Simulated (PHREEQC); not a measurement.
Part of a PHREEQC output (ion-association model, phreeqc.dat) (species under 1e-09 mol/kgw left out):

```
Initial solution 1.

-----------------------------Solution composition------------------------------

	Elements           Molality       Moles

	Cl                9.045e-03   9.045e-03
	Na                4.500e-05   4.500e-05
	S(6)              3.200e-03   3.200e-03
	Zn                7.700e-03   7.700e-03

----------------------------Description of solution----------------------------

                                       pH  =   5.792      Charge balance
                                       pe  =   4.000
    Specific Conductance (µS/cm,  15°C)  = 1166
                        Density (g/cm³)  =   1.00018
                               Volume (L)  =   1.00095
                        Activity of water  =   1.000
                 Ionic strength (mol/kgw)  =   2.210e-02
                       Mass of water (kg)  =   1.000e+00
                 Total alkalinity (eq/kg)  =   1.491e-12
                       Temperature (°C)  =  15.00
                  Electrical balance (eq)  =   3.359e-11
 Percent error, 100*(Cat-|An|)/(Cat+|An|)  =   0.00
                               Iterations  =   5
                                  Total H  = 1.110124e+02
                                  Total O  = 5.551902e+01

----------------------------Distribution of species----------------------------

                                               Log       Log       Log    mole V
   Species          Molality    Activity  Molality  Activity     Gamma  cm³/mol

   H+              1.819e-06   1.614e-06    -5.740    -5.792    -0.052      0.00
   OH-             3.253e-09   2.809e-09    -8.488    -8.551    -0.064     -4.50
   H2O             5.551e+01   9.997e-01     1.744    -0.000     0.000     18.03
Cl            9.045e-03
   Cl-             8.985e-03   7.772e-03    -2.046    -2.109    -0.063     17.78
   ZnCl+           5.820e-05   5.040e-05    -4.235    -4.298    -0.062    -25.34
   ZnOHCl          6.030e-07   6.061e-07    -6.220    -6.217     0.002     (0)
   ZnCl2           3.915e-07   3.935e-07    -6.407    -6.405     0.002    124.79
   ZnCl3-          3.723e-09   3.225e-09    -8.429    -8.492    -0.062     15.76
Na            4.500e-05
   Na+             4.474e-05   3.893e-05    -4.349    -4.410    -0.060     -1.92
   NaSO4-          2.584e-07   2.255e-07    -6.588    -6.647    -0.059     14.93
S(6)          3.200e-03
   SO4-2           2.150e-03   1.234e-03    -2.668    -2.909    -0.241     13.29
   ZnSO4           1.011e-03   1.016e-03    -2.995    -2.993     0.002     23.58
   Zn(SO4)2-2      1.947e-05   1.104e-05    -4.711    -4.957    -0.246    -22.32
   NaSO4-          2.584e-07   2.255e-07    -6.588    -6.647    -0.059     14.93
   HSO4-           1.812e-07   1.572e-07    -6.742    -6.804    -0.062     39.55
Zn            7.700e-03
   Zn+2            6.609e-03   3.803e-03    -2.180    -2.420    -0.240    -24.32
   ZnSO4           1.011e-03   1.016e-03    -2.995    -2.993     0.002     23.58
   ZnCl+           5.820e-05   5.040e-05    -4.235    -4.298    -0.062    -25.34
   Zn(SO4)2-2      1.947e-05   1.104e-05    -4.711    -4.957    -0.246    -22.32
   ZnOH+           1.358e-06   1.178e-06    -5.867    -5.929    -0.062     (0)
   ZnOHCl          6.030e-07   6.061e-07    -6.220    -6.217     0.002     (0)
   ZnCl2           3.915e-07   3.935e-07    -6.407    -6.405     0.002    124.79
   Zn(OH)2         1.827e-08   1.836e-08    -7.738    -7.736     0.002     (0)
   ZnCl3-          3.723e-09   3.225e-09    -8.429    -8.492    -0.062     15.76

------------------------------Saturation indices-------------------------------

  Phase               SI** log IAP   log K(288 K,   1 atm)

  H2(g)           -19.62    -22.69   -3.07  H2
  H2O(g)           -1.77     -0.00    1.77  H2O
  Halite           -8.08     -6.52    1.56  NaCl
  O2(g)           -47.53    -50.34   -2.81  O2
  Zn(OH)2(e)       -2.34      9.16   11.50  Zn(OH)2

**For a gas, SI = log10(fugacity). Fugacity = pressure * phi / 1 atm.
  For ideal gases, phi = 1.
```

Q: What share of the S does its main species hold, and what mean charge does dissolved S carry?

A: SO4-2 holds 67 % of the S; over all its species the charge per S is -1.36.

No solid was allowed to form. Complexes and solids missing from the database can't appear. Rows of some solids may be left out of the saturation table. The pe isn't typed and stays at its default of 4, so the indices of metals, sulfur and redox gases mean little. Solids whose constants lack an enthalpy keep their 25 °C log K in the table.
